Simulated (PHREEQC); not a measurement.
Part of a PHREEQC output (Pitzer model, pitzer.dat) (species under 1e-09 mol/kgw left out):

```
Initial solution 1.

-----------------------------Solution composition------------------------------

	Elements           Molality       Moles

	B                 1.080e-04   1.080e-04
	Cl                1.200e-02   1.200e-02
	K                 1.200e-02   1.200e-02
	Na                1.254e-03   1.254e-03
	S(6)              1.200e-03   1.200e-03

----------------------------Description of solution----------------------------

                                       pH  =   3.018      Charge balance
                                       pe  =   4.000
    Specific Conductance (µS/cm,  20°C)  = 1968
                        Density (g/cm³)  =   0.99891
                               Volume (L)  =   1.00214
                        Activity of water  =   1.000
                 Ionic strength (mol/kgw)  =   1.548e-02
                       Mass of water (kg)  =   1.000e+00
                 Total alkalinity (eq/kg)  =  -1.146e-03
                       Temperature (°C)  =  20.00
                  Electrical balance (eq)  =   4.250e-15
 Percent error, 100*(Cat-|An|)/(Cat+|An|)  =   0.00
                               Iterations  =  10
                         Gamma iterations  =   3
                      Osmotic coefficient  =   0.95594
                         Density of water  =   0.99820
                                  Total H  = 1.110139e+02
                                  Total O  = 5.551134e+01

----------------------------Distribution of species----------------------------

                                                    MacInnes  MacInnes
                                MacInnes       Log       Log       Log    mole V
   Species          Molality    Activity  Molality  Activity     Gamma  cm³/mol

   H+              1.085e-03   9.598e-04    -2.964    -3.018    -0.053      0.00
   H2O             5.551e+01   9.995e-01     1.744    -0.000     0.000     18.05
B             1.080e-04
   B(OH)3          1.080e-04   1.079e-04    -3.967    -3.967    -0.001     38.83
Cl            1.200e-02
   Cl-             1.200e-02   1.059e-02    -1.921    -1.975    -0.054     17.99
K             1.200e-02
   K+              1.200e-02   1.057e-02    -1.921    -1.976    -0.055      8.91
Na            1.254e-03
   Na+             1.254e-03   1.107e-03    -2.902    -2.956    -0.054     -1.63
S(6)          1.200e-03
   SO4-2           1.139e-03   6.717e-04    -2.943    -3.173    -0.229     14.16
   HSO4-           6.075e-05   5.352e-05    -4.216    -4.271    -0.055     39.99

------------------------------Saturation indices-------------------------------

  Phase               SI** log IAP   log K(293 K,   1 atm)

  Arcanite         -5.18     -7.12   -1.95  K2SO4
  Borax           -28.21    -15.75   12.46  Na2(B4O5(OH)4):8H2O
  Boric_acid,s     -3.94     -3.97   -0.03  B(OH)3
  Glaserite       -11.35    -15.23   -3.88  NaK3(SO4)2
  H2O(g)           -1.63     -0.00    1.63  H2O
  Halite           -6.50     -4.93    1.57  NaCl
  K2B4O7:4H2O     -27.69    -13.78   13.91  K2B4O7:4H2O
  KB5O8:4H2O      -23.46    -18.79    4.67  KB5O8:4H2O
  Mirabilite       -7.62     -9.09   -1.46  Na2SO4:10H2O
  Misenite        -45.32    -56.12  -10.81  K8H6(SO4)7
  NaB5O8:5H2O     -25.67    -19.77    5.89  NaB5O8:5H2O
  NaBO2:4H2O      -13.47     -3.91    9.57  NaBO2:4H2O
  Sylvite          -4.80     -3.95    0.84  KCl
  Thenardite       -8.81     -9.08   -0.28  Na2SO4

**For a gas, SI = log10(fugacity). Fugacity = pressure * phi / 1 atm.
  For ideal gases, phi = 1.
```

### Question
What share of the S does its main species hold, and what mean charge does dissolved S carry?

### Answer
SO4-2 holds 95 % of the S; over all its species the charge per S is -1.95.

No solid was allowed to form. Complexes and solids missing from the database can't appear. Rows of some solids may be left out of the saturation table. The pe isn't typed and stays at its default of 4, so the indices of metals, sulfur and redox gases mean little.
